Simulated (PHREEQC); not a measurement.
Consider water at 23 °C with 0.023 mol HF, 0.00088 mol (NH4)2SiF6, 0.036 mol H3PO4 and 0.0019 mol H2SO4 per kg of water. It is in equilibrium with CO2 at log p = -3.5 (atm). Otherwise closed; pH follows from the charge balance.

All values are PHREEQC results (ion-association model, phreeqc.dat), not measurements.

```json
[
 {"quantity": "pH", "before": "1.83", "after": "3.29"},
 {"quantity": "ionic strength (mol/kgw)", "before": "0.0203", "after": "0.000557"},
 {"quantity": "HF (mol/kgw)", "before": "0.0216", "after": "0.000118"},
 {"quantity": "F- (mol/kgw)", "before": "0.00117", "after": "0.000165"},
 {"quantity": "HF2- (mol/kgw)", "before": "9.53e-5", "after": "7.33e-8"},
 {"quantity": "H4SiO4 (mol/kgw)", "before": "5.35e-9", "after": "8.80e-6"},
 {"quantity": "SI of Quartz (SiO2)", "before": "-4.26", "after": "-1.05"}
]
```

Task: Which change was made?
A) H2SO4 left out
B) H3PO4 replaced by Na3PO4 at the same molality
C) diluted 100-fold with water
D) temperature from 23 to 70 °C
E) H3PO4 left out

Result: C, diluted 100-fold with water

This is a speciation only: nothing precipitates in the calculation. SiF6-2 is the database's only silicon fluoride.
